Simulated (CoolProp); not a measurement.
A simple Rankine cycle with acetone: condensing at 298.15 K, boiler at 2.7 MPa, turbine inlet 511.7 K, turbine efficiency 0.85, pump efficiency 0.6, no recuperator. Each further row changes one setting.

Computed with CoolProp (reference Helmholtz-energy equation of state, Lemmon 2006). It is a short technical equation, of lower accuracy than the large ones.

```csv
case,thermal efficiency (%),net work (kJ/kg),heat in (kJ/kg),turbine exit temperature (K),volume ratio over the turbine
as stated,24.6,198,805,349.3,79.5
turbine inlet 531.7 K,24.9,212,853,371.8,77.4
condensing temperature 290.15 K,25.7,211,822,339.4,111
boiler pressure 1.89 MPa,23.5,195,831,368.7,52.9
turbine efficiency 0.75,21.6,174,805,365.4,83.4
```
